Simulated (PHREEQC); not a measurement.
Part of a PHREEQC output (ion-association model, phreeqc.dat) (species under 1e-09 mol/kgw left out):

```
Initial solution 1.

-----------------------------Solution composition------------------------------

	Elements           Molality       Moles

	Cl                3.100e-02   3.100e-02
	Fe(2)             6.100e-04   6.100e-04
	Mg                1.300e-04   1.300e-04
	S(6)              7.400e-04   7.400e-04

----------------------------Description of solution----------------------------

                                       pH  =   1.577      Charge balance
                                       pe  =   4.000
    Specific Conductance (µS/cm,  37°C)  = 15028
                        Density (g/cm³)  =   0.99398
                               Volume (L)  =   1.00730
                        Activity of water  =   0.999
                 Ionic strength (mol/kgw)  =   3.291e-02
                       Mass of water (kg)  =   1.000e+00
                 Total alkalinity (eq/kg)  =  -3.100e-02
                       Temperature (°C)  =  37.00
                  Electrical balance (eq)  =  -7.217e-15
 Percent error, 100*(Cat-|An|)/(Cat+|An|)  =  -0.00
                               Iterations  =   9
                                  Total H  = 1.110434e+02
                                  Total O  = 5.550918e+01

----------------------------Distribution of species----------------------------

                                               Log       Log       Log    mole V
   Species          Molality    Activity  Molality  Activity     Gamma  cm³/mol

   H+              3.051e-02   2.649e-02    -1.516    -1.577    -0.061      0.00
   H2O             5.551e+01   9.989e-01     1.744    -0.000     0.000     18.14
Cl            3.100e-02
   Cl-             3.099e-02   2.595e-02    -1.509    -1.586    -0.077     18.43
   FeCl+           1.316e-05   1.108e-05    -4.881    -4.956    -0.075     (0)
Fe(2)         6.100e-04
   Fe+2            5.868e-04   3.093e-04    -3.231    -3.510    -0.278    -21.07
   FeCl+           1.316e-05   1.108e-05    -4.881    -4.956    -0.075     (0)
   FeSO4           8.194e-06   8.257e-06    -5.086    -5.083     0.003      8.25
   FeHSO4+         1.819e-06   1.531e-06    -5.740    -5.815    -0.075     (0)
Mg            1.300e-04
   Mg+2            1.274e-04   6.722e-05    -3.895    -4.172    -0.278    -21.81
   MgSO4           2.559e-06   2.578e-06    -5.592    -5.589     0.003      6.22
S(6)          7.400e-04
   HSO4-           4.892e-04   4.117e-04    -3.311    -3.385    -0.075     41.05
   SO4-2           2.383e-04   1.216e-04    -3.623    -3.915    -0.292     16.24
   FeSO4           8.194e-06   8.257e-06    -5.086    -5.083     0.003      8.25
   MgSO4           2.559e-06   2.578e-06    -5.592    -5.589     0.003      6.22
   FeHSO4+         1.819e-06   1.531e-06    -5.740    -5.815    -0.075     (0)

------------------------------Saturation indices-------------------------------

  Phase               SI** log IAP   log K(310 K,   1 atm)

  H2(g)           -11.23    -14.35   -3.12  H2
  H2O(g)           -1.21     -0.00    1.21  H2O
  Melanterite      -5.35     -7.43   -2.08  FeSO4:7H2O
  O2(g)           -56.98    -59.95   -2.97  O2

**For a gas, SI = log10(fugacity). Fugacity = pressure * phi / 1 atm.
  For ideal gases, phi = 1.
```

Q: What share of the Fe does its main species hold, and what mean charge does dissolved Fe carry?

A: Fe+2 holds 96 % of the Fe; over all its species the charge per Fe is 1.95.

Precipitation was switched off in this run. Complexes and solids missing from the database can't appear. Constants without temperature data keep their 25 °C values here. Rows of some solids may be left out of the saturation table. The pe isn't typed and stays at its default of 4, so the indices of metals, sulfur and redox gases mean little. Solids whose constants lack an enthalpy keep their 25 °C log K in the table.
